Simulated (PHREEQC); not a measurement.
Part of a PHREEQC output (ion-association model, wateq4f.dat) (species under 1e-09 mol/kgw left out):

```
Initial solution 1.

-----------------------------Solution composition------------------------------

	Elements           Molality       Moles

	C(4)              9.200e-04   9.200e-04
	Cl                1.201e-01   1.201e-01
	K                 1.000e-04   1.000e-04
	Mg                6.000e-02   6.000e-02
	Na                9.200e-04   9.200e-04

----------------------------Description of solution----------------------------

                                       pH  =   7.617      Charge balance
                                       pe  =   4.000
                        Activity of water  =   0.997
                 Ionic strength (mol/kgw)  =   1.806e-01
                       Mass of water (kg)  =   1.000e+00
                 Total alkalinity (eq/kg)  =   9.200e-04
                       Total CO2 (mol/kg)  =   9.200e-04
                       Temperature (°C)  =  25.00
                  Electrical balance (eq)  =   2.067e-11
 Percent error, 100*(Cat-|An|)/(Cat+|An|)  =   0.00
                               Iterations  =   7
                                  Total H  = 1.110133e+02
                                  Total O  = 5.550895e+01

----------------------------Distribution of species----------------------------

                                               Log       Log       Log    mole V
   Species          Molality    Activity  Molality  Activity     Gamma  cm³/mol

   OH-             5.774e-07   4.129e-07    -6.239    -6.384    -0.146     (0)
   H+              3.015e-08   2.417e-08    -7.521    -7.617    -0.096      0.00
   H2O             5.551e+01   9.969e-01     1.744    -0.001     0.000     18.07
C(4)          9.200e-04
   HCO3-           6.933e-04   5.216e-04    -3.159    -3.283    -0.124     (0)
   MgHCO3+         1.766e-04   1.282e-04    -3.753    -3.892    -0.139     (0)
   CO2             2.727e-05   2.843e-05    -4.564    -4.546     0.018     (0)
   MgCO3           1.946e-05   2.029e-05    -4.711    -4.693     0.018     (0)
   CO3-2           3.159e-06   1.012e-06    -5.500    -5.995    -0.494     (0)
   NaHCO3          1.938e-07   2.021e-07    -6.713    -6.695     0.018     (0)
   NaCO3-          1.726e-08   1.298e-08    -7.763    -7.887    -0.124     (0)
Cl            1.201e-01
   Cl-             1.201e-01   8.643e-02    -0.920    -1.063    -0.143     (0)
K             1.000e-04
   K+              1.000e-04   7.196e-05    -4.000    -4.143    -0.143     (0)
Mg            6.000e-02
   Mg+2            5.980e-02   2.101e-02    -1.223    -1.678    -0.454     (0)
   MgHCO3+         1.766e-04   1.282e-04    -3.753    -3.892    -0.139     (0)
   MgCO3           1.946e-05   2.029e-05    -4.711    -4.693     0.018     (0)
   MgOH+           4.087e-06   3.146e-06    -5.389    -5.502    -0.114     (0)
Na            9.200e-04
   Na+             9.198e-04   6.889e-04    -3.036    -3.162    -0.126     (0)
   NaHCO3          1.938e-07   2.021e-07    -6.713    -6.695     0.018     (0)
   NaCO3-          1.726e-08   1.298e-08    -7.763    -7.887    -0.124     (0)

------------------------------Saturation indices-------------------------------

  Phase               SI** log IAP   log K(298 K,   1 atm)

  Brucite          -3.29     13.55   16.84  Mg(OH)2
  CO2(g)           -3.08     -4.55   -1.47  CO2
  H2(g)           -23.23    -26.38   -3.15  H2
  H2O(g)           -1.51     -0.00    1.51  H2O
  Halite           -5.81     -4.23    1.58  NaCl
  Magnesite         0.36     -7.67   -8.03  MgCO3
  Nahcolite        -5.90     -6.44   -0.55  NaHCO3
  Natron          -11.02    -12.33   -1.31  Na2CO3:10H2O
  O2(g)           -36.72    -39.62   -2.89  O2
  Thermonatrite   -12.44    -12.32    0.12  Na2CO3:H2O
  Trona           -17.97    -18.77   -0.80  NaHCO3:Na2CO3:2H2O

**For a gas, SI = log10(fugacity). Fugacity = pressure * phi / 1 atm.
  For ideal gases, phi = 1.
```

Question: What share of the C does its main species hold, and what mean charge does dissolved C carry?

Answer: HCO3- holds 75 % of the C; over all its species the charge per C is -0.57.

No solid was allowed to form. The solution is supersaturated, for example in Magnesite (slow to form), so a real one may precipitate; this is no full list. Complexes and solids missing from the database can't appear. Rows of some solids may be left out of the saturation table. The pe isn't typed and stays at its default of 4, so the indices of metals, sulfur and redox gases mean little.
